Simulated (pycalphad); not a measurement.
All values are pycalphad results on the COST 507 light-alloy database (1999) (1 atm), not direct measurements. The data set is of 1999 and partly superseded. Amounts are mole fractions of atoms. Diffusion is slow at the low end, where real alloys seldom reach equilibrium.

### Question
Give the equilibrium state of Al-3.81N (at.%) at 1200 K.

### Answer
```
T = 1200.00 K, P = 101325 Pa, N = 1 mol of atoms
G = -67791 J/mol, H = 23879 J/mol, S = 76.39 J/(mol K)  (SER reference)
chemical potentials (J/mol): Al -58001, N -314951
phase             fraction      x(Al)       x(N)
LIQUID              0.9247     0.9995   0.000465
ALN                 0.0753     0.5000     0.5000
```

### Question
Give the equilibrium state of Al-3.81N (at.%) at 500 K.

### Answer
```
T = 500.00 K, P = 101325 Pa, N = 1 mol of atoms
G = -26964 J/mol, H = -7035 J/mol, S = 39.86 J/(mol K)  (SER reference)
chemical potentials (J/mol): Al -15579, N -314412
phase             fraction      x(Al)       x(N)
FCC_A1              0.9238     1.0000      1e-14
ALN                 0.0762     0.5000     0.5000
```

Database names, with the compositions (at.%) that they take in these runs: ALN: Al 50 N 50. FCC_A1 is fcc.
